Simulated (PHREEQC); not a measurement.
PHREEQC input (ion-association model, wateq4f.dat):

```
SOLUTION 1
  temp 25
  units mmol/kgw
  pH 7 charge
  S(6) 2.4
  Cu(2) 2.4
  Cl 0.06
  Na 0.06
  C(4) 1 CO2(g) -3.4
END
```

Output (species under 1e-08 mol/kgw left out):

```
Initial solution 1.

-----------------------------Solution composition------------------------------

	Elements           Molality       Moles

	C(4)              1.508e-05   1.508e-05  Equilibrium with CO2(g)
	Cl                6.000e-05   6.000e-05
	Cu(2)             2.400e-03   2.400e-03
	Na                6.000e-05   6.000e-05
	S(6)              2.400e-03   2.400e-03

----------------------------Description of solution----------------------------

                                       pH  =   5.128      Charge balance
                                       pe  =   4.000
                        Activity of water  =   1.000
                 Ionic strength (mol/kgw)  =   8.075e-03
                       Mass of water (kg)  =   1.000e+00
                 Total alkalinity (eq/kg)  =   2.084e-12
                       Total CO2 (mol/kg)  =   1.508e-05
                       Temperature (°C)  =  25.00
                  Electrical balance (eq)  =   3.321e-12
 Percent error, 100*(Cat-|An|)/(Cat+|An|)  =   0.00
                               Iterations  =  10
                                  Total H  = 1.110125e+02
                                  Total O  = 5.551586e+01

----------------------------Distribution of species----------------------------

                                               Log       Log       Log    mole V
   Species          Molality    Activity  Molality  Activity     Gamma  cm³/mol

   H+              8.086e-06   7.439e-06    -5.092    -5.128    -0.036      0.00
   H2O             5.551e+01   9.999e-01     1.744    -0.000     0.000     18.07
C(4)          1.508e-05
   CO2             1.353e-05   1.355e-05    -4.869    -4.868     0.001     (0)
   HCO3-           8.875e-07   8.103e-07    -6.052    -6.091    -0.040     (0)
   CuHCO3+         6.226e-07   5.668e-07    -6.206    -6.247    -0.041     (0)
   CuCO3           3.821e-08   3.829e-08    -7.418    -7.417     0.001     (0)
Cl            6.000e-05
   Cl-             5.978e-05   5.434e-05    -4.223    -4.265    -0.041     (0)
   CuCl+           2.243e-07   2.041e-07    -6.649    -6.690    -0.041     (0)
Cu(2)         2.400e-03
   Cu+2            1.998e-03   1.396e-03    -2.699    -2.855    -0.156     (0)
   CuSO4           3.943e-04   3.951e-04    -3.404    -3.403     0.001     (0)
   Cu2(OH)2+2      2.243e-06   1.540e-06    -5.649    -5.812    -0.163     (0)
   CuOH+           2.062e-06   1.876e-06    -5.686    -5.727    -0.041     (0)
   CuHCO3+         6.226e-07   5.668e-07    -6.206    -6.247    -0.041     (0)
   Cu(OH)2         5.258e-07   5.268e-07    -6.279    -6.278     0.001     (0)
   CuCl+           2.243e-07   2.041e-07    -6.649    -6.690    -0.041     (0)
   CuCO3           3.821e-08   3.829e-08    -7.418    -7.417     0.001     (0)
Na            6.000e-05
   Na+             5.959e-05   5.430e-05    -4.225    -4.265    -0.040     (0)
   NaSO4-          4.132e-07   3.773e-07    -6.384    -6.423    -0.040     (0)
S(6)          2.400e-03
   SO4-2           2.004e-03   1.386e-03    -2.698    -2.858    -0.160     (0)
   CuSO4           3.943e-04   3.951e-04    -3.404    -3.403     0.001     (0)
   HSO4-           1.101e-06   1.003e-06    -5.958    -5.999    -0.040     (0)
   NaSO4-          4.132e-07   3.773e-07    -6.384    -6.423    -0.040     (0)

------------------------------Saturation indices-------------------------------

  Phase               SI** log IAP   log K(298 K,   1 atm)

  Antlerite         0.80      9.09    8.29  Cu3(OH)4SO4
  Atacamite        -1.93      5.41    7.34  Cu2(OH)3Cl
  Azurite          -3.98     -0.23    3.75  Cu3(OH)2(CO3)2
  Brochantite       1.15     16.49   15.34  Cu4(OH)6SO4
  Chalcanthite     -3.07     -5.71   -2.64  CuSO4:5H2O
  CO2(g)           -3.40     -4.87   -1.47  CO2
  Cu(OH)2          -1.24      7.40    8.64  Cu(OH)2
  CuCO3            -4.52    -14.15   -9.63  CuCO3
  CuOCuSO4         -9.84      1.69   11.53  CuO:CuSO4
  CuSO4            -8.72     -5.71    3.01  CuSO4
  H2(g)           -18.26    -21.41   -3.15  H2
  H2O(g)           -1.51     -0.00    1.51  H2O
  Halite          -10.11     -8.53    1.58  NaCl
  Langite          -0.30     16.49   16.79  Cu4(OH)6SO4:H2O
  Malachite        -1.57      3.58    5.15  Cu2(OH)2CO3
  Melanothallite  -15.11    -11.38    3.73  CuCl2
  Mirabilite      -10.27    -11.39   -1.11  Na2SO4:10H2O
  Nahcolite        -9.81    -10.36   -0.55  NaHCO3
  Natron          -18.51    -19.82   -1.31  Na2CO3:10H2O
  O2(g)           -46.67    -49.57   -2.89  O2
  Tenorite         -0.22      7.40    7.62  CuO
  Thenardite      -11.21    -11.39   -0.18  Na2SO4
  Thermonatrite   -19.95    -19.82    0.12  Na2CO3:H2O
  Trona           -29.38    -30.18   -0.80  NaHCO3:Na2CO3:2H2O

**For a gas, SI = log10(fugacity). Fugacity = pressure * phi / 1 atm.
  For ideal gases, phi = 1.
```

No solid was allowed to form. The solution is supersaturated, for example in Brochantite, Antlerite, so a real one may precipitate; this is no full list. Species that the database lacks are ignored. Rows of some solids may be left out of the saturation table. The pe isn't typed and stays at its default of 4, so the indices of metals, sulfur and redox gases mean little.
